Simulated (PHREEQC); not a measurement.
Predominance of Pb at 25 °C: total Pb 1e-05 mol/kgw, in an inert sodium salt; pH is set by adding NaOH or an inert acid, and the ionic strength runs from 0.0011 to 0.53 mol/kgw over the map. No CO2 enters from the air. The second axis is log10 of total S(6) in mol/kgw; Pb is present as Pb, under 0.21 atm of O2. Solids allowed: Litharge, Anglesite, Larnakite. Others were left out.  Each point names the form that holds most of the Pb.

Computed with PHREEQC (ion-association model, wateq4f.dat).

Task: At log total S(6) = -1.4, how does the predominant form change with pH (grid from 1 to 9, step 0.5)?

Result: Pb+2 at pH 1 to 1.5; PbSO4 (aq) at pH 2 to 7; Larnakite (solid) at pH 7.5 to 9.

Task: At log total S(6) = -4.9, how does the predominant form change with pH (grid from 1 to 9, step 0.5)?

Result: Pb+2 at pH 1 to 7.5; PbOH+ at pH 8 to 9.

Phases and species missing from the database can't appear, and slow reactions may keep a real system off this map.
